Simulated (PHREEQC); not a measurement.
NaOH is added in steps, without added water, to 1 kg of water holding 1.1 mol/kgw NH3, 3.3e-05 mol/kgw H4SiO4 and 0.012 mol/kgw KH2PO4, at 25 °C. Oxygen is held at 0.21 atm. CO2 from the air is kept out. Only these solids could form: SiO2(a).

Base run: PHREEQC, ion-association model, wateq4f.dat. Each further column changes one thing. The table gives pH.

| NaOH added (mol) | base | KH2PO4 from 0.012 to 0.0024 mol/kgw | diluted 100-fold with water | NH3 replaced by NH4Cl at the same molality | no solid may form |
|---|---|---|---|---|---|
| 0 | 11.17 | 11.52 | 10.57 | 4.40 | 11.17 |
| 0.05156 | 12.39 | 12.59 | 12.62 | 7.91 | 12.39 |
| 0.1031 | 12.78 | 12.88 | 12.89 | 8.29 | 12.78 |
| 0.1547 | 12.98 | 13.05 | 13.05 | 8.51 | 12.98 |
| 0.2062 | 13.11 | 13.16 | 13.16 | 8.67 | 13.11 |
| 0.2578 | 13.21 | 13.25 | 13.25 | 8.79 | 13.21 |
| 0.2922 | 13.26 | 13.30 | 13.30 | 8.87 | 13.26 |
| 0.3438 | 13.33 | 13.36 | 13.36 | 8.97 | 13.33 |
| 0.3953 | 13.39 | 13.42 | 13.42 | 9.06 | 13.39 |
| 0.4469 | 13.44 | 13.47 | 13.46 | 9.15 | 13.44 |
| 0.4984 | 13.49 | 13.51 | 13.51 | 9.23 | 13.49 |
| 0.55 | 13.53 | 13.55 | 13.54 | 9.32 | 13.53 |

H3PO4, which wateq4f.dat lacks, is added to it with the constant of phreeqc.dat. The ionic strength passes 0.7 mol/kgw, the rough limit of the ion-association models, in part of: NH3 replaced by NH4Cl at the same molality. Solids allowed in the column 'NH3 replaced by NH4Cl at the same molality': SiO2(a), Halite.
